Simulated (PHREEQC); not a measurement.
PHREEQC input (ion-association model, wateq4f.dat):

```
SOLUTION 1
  temp 65
  units mol/kgw
  pH 7 charge
  S(6) 0.27
  Ni 0.2746
  Cl 0.0472
  K 0.038
END
```

Output (species under 1e-10 mol/kgw left out):

```
Initial solution 1.

-----------------------------Solution composition------------------------------

	Elements           Molality       Moles

	Cl                4.720e-02   4.720e-02
	K                 3.800e-02   3.800e-02
	Ni                2.746e-01   2.746e-01
	S(6)              2.700e-01   2.700e-01

----------------------------Description of solution----------------------------

                                       pH  =   5.562      Charge balance
                                       pe  =   4.000
                        Activity of water  =   0.992
                 Ionic strength (mol/kgw)  =   5.059e-01
                       Mass of water (kg)  =   1.000e+00
                 Total alkalinity (eq/kg)  =   8.983e-13
                       Temperature (°C)  =  65.00
                  Electrical balance (eq)  =  -3.358e-09
 Percent error, 100*(Cat-|An|)/(Cat+|An|)  =  -0.00
                               Iterations  =   7
                                  Total H  = 1.110125e+02
                                  Total O  = 5.658624e+01

----------------------------Distribution of species----------------------------

                                               Log       Log       Log    mole V
   Species          Molality    Activity  Molality  Activity     Gamma  cm³/mol

   H+              3.657e-06   2.744e-06    -5.437    -5.562    -0.125      0.00
   OH-             7.122e-08   4.352e-08    -7.147    -7.361    -0.214     (0)
   H2O             5.551e+01   9.921e-01     1.744    -0.003     0.000     18.37
Cl            4.720e-02
   Cl-             4.381e-02   2.724e-02    -1.358    -1.565    -0.206     (0)
   NiCl+           3.010e-03   2.153e-03    -2.521    -2.667    -0.146     (0)
   NiCl2           1.895e-04   2.129e-04    -3.722    -3.672     0.051     (0)
K             3.800e-02
   K+              3.054e-02   1.899e-02    -1.515    -1.721    -0.206     (0)
   KSO4-           7.460e-03   5.026e-03    -2.127    -2.299    -0.172     (0)
Ni            2.746e-01
   NiSO4           1.505e-01   1.691e-01    -0.822    -0.772     0.051     (0)
   Ni+2            1.203e-01   3.146e-02    -0.920    -1.502    -0.582     (0)
   NiCl+           3.010e-03   2.153e-03    -2.521    -2.667    -0.146     (0)
   Ni(SO4)2-2      5.220e-04   1.365e-04    -3.282    -3.865    -0.582     (0)
   NiCl2           1.895e-04   2.129e-04    -3.722    -3.672     0.051     (0)
   NiOH+           2.621e-05   1.874e-05    -4.582    -4.727    -0.146     (0)
   Ni(OH)2         3.661e-10   4.113e-10    -9.436    -9.386     0.051     (0)
S(6)          2.700e-01
   NiSO4           1.505e-01   1.691e-01    -0.822    -0.772     0.051     (0)
   SO4-2           1.109e-01   2.036e-02    -0.955    -1.691    -0.736     (0)
   KSO4-           7.460e-03   5.026e-03    -2.127    -2.299    -0.172     (0)
   Ni(SO4)2-2      5.220e-04   1.365e-04    -3.282    -3.865    -0.582     (0)
   HSO4-           2.263e-05   1.463e-05    -4.645    -4.835    -0.189     (0)

------------------------------Saturation indices-------------------------------

  Phase               SI** log IAP   log K(338 K,   1 atm)

  Bunsenite        -0.76      9.62   10.38  NiO
  H2(g)           -19.12    -22.43   -3.30  H2
  H2O(g)           -0.60     -0.00    0.60  H2O
  Morenosite       -1.11     -3.22   -2.11  NiSO4:7H2O
  Ni(OH)2          -3.83      9.61   13.44  Ni(OH)2
  Ni4(OH)6SO4      -6.35     25.65   32.00  Ni4(OH)6SO4
  O2(g)           -33.08    -36.15   -3.08  O2
  Retgersite       -1.27     -3.21   -1.94  NiSO4:6H2O

**For a gas, SI = log10(fugacity). Fugacity = pressure * phi / 1 atm.
  For ideal gases, phi = 1.
```

No solid was allowed to form. Away from 25 °C the constants follow the database's enthalpies or fits; those with neither stay at their 25 °C values. Rows of some solids may be left out of the saturation table. The pe isn't typed and stays at its default of 4, so the indices of metals, sulfur and redox gases mean little. Solids whose constants lack an enthalpy keep their 25 °C log K in the table.
